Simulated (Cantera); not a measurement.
Cantera with NASA thermochemical tables; ideal gases at 1 bar, condensed phases pure. Values are per mole of reaction as written; species without (g) are pure solids or liquids, kept so even where they would boil at 1 bar.

2 CH₄(g) + 4 FeCl₃ = 4 FeCl₂ + 4 HCl(g) + C₂H₄(g), with ΔH° = 62.7 kJ and ΔS° = 496.7 J/K at 300 K.

Task: How far is the shortcut ΔG° ≈ ΔH°(300 K) − T·ΔS°(300 K) from the full temperature-dependent value at 423, 498, 573, 648, 723, 798, 873, 948, 1023, 1098 K?

Result: 
```
T (K)  shortcut (kJ)  full (kJ)  difference (kJ)  difference in log10 K    condensed phases
-----  -------------  ---------  ---------------  ---------------------  ------------------
423           -147.4     -147.4              0.0                   0.00  FeCl₃(s), FeCl₂(s)
498           -184.6     -184.2             -0.4                   0.05  FeCl₃(s), FeCl₂(s)
573           -221.9     -220.3             -1.6                   0.14  FeCl₃(s), FeCl₂(s)
648           -259.1     -234.3            -24.9                   2.00  FeCl₃(l), FeCl₂(s)
723           -296.4     -246.0            -50.3                   3.64  FeCl₃(l), FeCl₂(s)
798           -333.6     -256.9            -76.7                   5.02  FeCl₃(l), FeCl₂(s)
873           -370.9     -266.9           -104.0                   6.22  FeCl₃(l), FeCl₂(s)
948           -408.1     -276.2           -131.9                   7.27  FeCl₃(l), FeCl₂(s)
1023          -445.4     -298.2           -147.2                   7.51  FeCl₃(l), FeCl₂(l)
1098          -482.6     -320.3           -162.4                   7.72  FeCl₃(l), FeCl₂(l)
```
The shortcut ignores heat capacities and the phase changes listed.
